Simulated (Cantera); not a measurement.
Standard-state values (1 bar) from the NASA 1993 polynomials, evaluated with Cantera. Values are per mole of reaction as written; species without (g) are pure solids or liquids, kept so even where they would boil at 1 bar. VN, VO: taken at fixed stoichiometry.

Between 575 and 1575 K, where is each reaction favourable under standard conditions?
- VO + N(g) = V + NO(g)
- 2 VN + 5 O(g) = 2 N(g) + V2O5


- VO + N(g) = V + NO(g): ΔG° is 25 kJ at 575 K and -4 kJ at 1575 K; it changes sign between 1375 and 1475 K. ΔH° is 29 kJ and ΔS° 21 J/K at 1575 K.
- 2 VN + 5 O(g) = 2 N(g) + V2O5: ΔG° is -1162 kJ at 575 K and -769 kJ at 1575 K; it stays negative (K > 1). ΔH° is -1339 kJ and ΔS° -362 J/K at 1575 K.
